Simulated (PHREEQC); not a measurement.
PHREEQC input (ion-association model, phreeqc.dat):

```
SOLUTION 1
  temp 10
  units mmol/kgw
  pH 7 charge
END
USE solution 1
INCREMENTAL_REACTIONS true
KINETICS 1
  Quartz
    -formula SiO2
    -m0 0.14
    -parms 13 1
  -steps 562500 562500 563000 562000 562000 563000 563000 562000 562000 563000 563000 562000 562000 563000 563000 562000
  -cvode true
EQUILIBRIUM_PHASES 1
  O2(g) -0.68 10
SELECTED_OUTPUT 1
  -reset false
  -pH true
  -pe true
  -ionic_strength true
  -water true
  -kinetic_reactants Quartz
  -totals Si
  -molalities H+ H4SiO4 OH- O2 H3SiO4- H2SiO4-2
  -saturation_indices Quartz Chalcedony
PRINT
  -reset false
END
```

Selected output (columns that matter, 15 of 16 rows; time (s) added in front):

```
time (s)	pH	mu	Si	m_H+	m_H4SiO4	m_OH-	si_Quartz	si_Chalcedony	dk_Quartz
562500	7.2657	5.4253e-08	3.0404e-09	5.4253e-08	3.0358e-09	5.4249e-08	-4.3047	-4.783	-3.0404e-09
1.125e+06	7.2657	5.4256e-08	6.0807e-09	5.4256e-08	6.0714e-09	5.4246e-08	-4.0037	-4.482	-3.0403e-09
1.688e+06	7.2656	5.4258e-08	9.1235e-09	5.4258e-08	9.1096e-09	5.4244e-08	-3.8275	-4.3058	-3.0428e-09
2.25e+06	7.2656	5.426e-08	1.2161e-08	5.426e-08	1.2142e-08	5.4242e-08	-3.7027	-4.181	-3.0373e-09
2.812e+06	7.2656	5.4263e-08	1.5198e-08	5.4263e-08	1.5175e-08	5.424e-08	-3.6059	-4.0842	-3.0371e-09
3.375e+06	7.2656	5.4265e-08	1.824e-08	5.4265e-08	1.8212e-08	5.4237e-08	-3.5266	-4.0049	-3.0424e-09
3.938e+06	7.2656	5.4267e-08	2.1282e-08	5.4267e-08	2.125e-08	5.4235e-08	-3.4596	-3.9379	-3.0422e-09
5.062e+06	7.2655	5.4272e-08	2.7356e-08	5.4272e-08	2.7314e-08	5.423e-08	-3.3506	-3.8289	-3.0365e-09
5.625e+06	7.2655	5.4274e-08	3.0397e-08	5.4274e-08	3.0351e-08	5.4228e-08	-3.3048	-3.7831	-3.0418e-09
6.188e+06	7.2655	5.4277e-08	3.3439e-08	5.4277e-08	3.3388e-08	5.4226e-08	-3.2634	-3.7417	-3.0416e-09
6.75e+06	7.2655	5.4279e-08	3.6475e-08	5.4279e-08	3.6419e-08	5.4223e-08	-3.2257	-3.704	-3.0361e-09
7.312e+06	7.2655	5.4281e-08	3.9511e-08	5.4281e-08	3.9451e-08	5.4221e-08	-3.1909	-3.6692	-3.0359e-09
7.875e+06	7.2655	5.4284e-08	4.2552e-08	5.4284e-08	4.2487e-08	5.4219e-08	-3.1587	-3.637	-3.0412e-09
8.438e+06	7.2654	5.4286e-08	4.5593e-08	5.4286e-08	4.5524e-08	5.4216e-08	-3.1288	-3.607	-3.041e-09
9e+06	7.2654	5.4288e-08	4.8629e-08	5.4288e-08	4.8554e-08	5.4214e-08	-3.1008	-3.5791	-3.0355e-09
```

Away from 25 °C the constants follow the database's enthalpies or fits; those with neither stay at their 25 °C values.
